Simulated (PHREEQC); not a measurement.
PHREEQC input (ion-association model, wateq4f.dat):

```
SOLUTION 1
  temp 75
  units mol/kgw
  pH 7 charge
  S(6) 0.018
  Cu(2) 0.018
  As(5) 0.00011
  Cl 0.002
END
```

Output (species under 1e-10 mol/kgw left out):

```
Initial solution 1.

-----------------------------Solution composition------------------------------

	Elements           Molality       Moles

	As(5)             1.100e-04   1.100e-04
	Cl                2.000e-03   2.000e-03
	Cu(2)             1.800e-02   1.800e-02
	S(6)              1.800e-02   1.800e-02

----------------------------Description of solution----------------------------

                                       pH  =   3.172      Charge balance
                                       pe  =   4.000
                        Activity of water  =   0.999
                 Ionic strength (mol/kgw)  =   4.533e-02
                       Mass of water (kg)  =   1.000e+00
                 Total alkalinity (eq/kg)  =  -2.110e-03
                       Temperature (°C)  =  75.00
                  Electrical balance (eq)  =  -2.236e-13
 Percent error, 100*(Cat-|An|)/(Cat+|An|)  =  -0.00
                               Iterations  =  10
                                  Total H  = 1.110148e+02
                                  Total O  = 5.557866e+01

----------------------------Distribution of species----------------------------

                                               Log       Log       Log    mole V
   Species          Molality    Activity  Molality  Activity     Gamma  cm³/mol

   H+              7.968e-04   6.735e-04    -3.099    -3.172    -0.073      0.00
   OH-             3.613e-10   2.896e-10    -9.442    -9.538    -0.096     (0)
   H2O             5.551e+01   9.995e-01     1.744    -0.000     0.000     18.48
As(5)         1.100e-04
   H2AsO4-         9.463e-05   7.666e-05    -4.024    -4.115    -0.091     (0)
   H3AsO4          1.535e-05   1.551e-05    -4.814    -4.809     0.005     (0)
   HAsO4-2         2.203e-08   9.490e-09    -7.657    -8.023    -0.366     (0)
Cl            2.000e-03
   Cl-             1.795e-03   1.441e-03    -2.746    -2.841    -0.095     (0)
   CuCl+           2.050e-04   1.653e-04    -3.688    -3.782    -0.093     (0)
   CuCl2           2.011e-07   2.032e-07    -6.697    -6.692     0.005     (0)
Cu(2)         1.800e-02
   Cu+2            1.136e-02   5.238e-03    -1.945    -2.281    -0.336     (0)
   CuSO4           6.438e-03   6.506e-03    -2.191    -2.187     0.005     (0)
   CuCl+           2.050e-04   1.653e-04    -3.688    -3.782    -0.093     (0)
   Cu2(OH)2+2      4.308e-07   1.856e-07    -6.366    -6.731    -0.366     (0)
   CuCl2           2.011e-07   2.032e-07    -6.697    -6.692     0.005     (0)
   CuOH+           9.638e-08   7.773e-08    -7.016    -7.109    -0.093     (0)
   Cu(OH)2         2.385e-10   2.410e-10    -9.623    -9.618     0.005     (0)
S(6)          1.800e-02
   SO4-2           1.026e-02   4.526e-03    -1.989    -2.344    -0.356     (0)
   CuSO4           6.438e-03   6.506e-03    -2.191    -2.187     0.005     (0)
   HSO4-           1.299e-03   1.054e-03    -2.886    -2.977    -0.091     (0)

------------------------------Saturation indices-------------------------------

  Phase               SI** log IAP   log K(348 K,   1 atm)

  Antlerite        -4.79      3.50    8.29  Cu3(OH)4SO4
  As2O5(cr)       -17.05     -9.62    7.43  As2O5
  Atacamite        -3.26      2.11    5.37  Cu2(OH)3Cl
  Brochantite      -7.78      7.56   15.34  Cu4(OH)6SO4
  Chalcanthite     -2.14     -4.63   -2.49  CuSO4:5H2O
  Cu(OH)2          -2.97      4.06    7.03  Cu(OH)2
  Cu3(AsO4)2:6w    -3.81    -38.93  -35.12  Cu3(AsO4)2:6H2O
  CuOCuSO4         -8.35     -0.56    7.79  CuO:CuSO4
  CuSO4            -5.73     -4.63    1.10  CuSO4
  H2(g)           -14.34    -17.68   -3.34  H2
  H2O(g)           -0.40     -0.00    0.40  H2O
  Langite          -5.06      7.56   12.62  Cu4(OH)6SO4:H2O
  Melanothallite  -10.40     -7.96    2.43  CuCl2
  O2(g)           -40.11    -43.20   -3.10  O2
  Tenorite         -1.95      4.06    6.02  CuO

**For a gas, SI = log10(fugacity). Fugacity = pressure * phi / 1 atm.
  For ideal gases, phi = 1.
```

This is a speciation only: nothing precipitates in the calculation. Species that the database lacks are ignored. Away from 25 °C the constants follow the database's enthalpies or fits; those with neither stay at their 25 °C values. The database has no arsenate complexes of Cu. Rows of some solids may be left out of the saturation table. The pe isn't typed and stays at its default of 4, so the indices of metals, sulfur and redox gases mean little. Solids whose constants lack an enthalpy keep their 25 °C log K in the table.
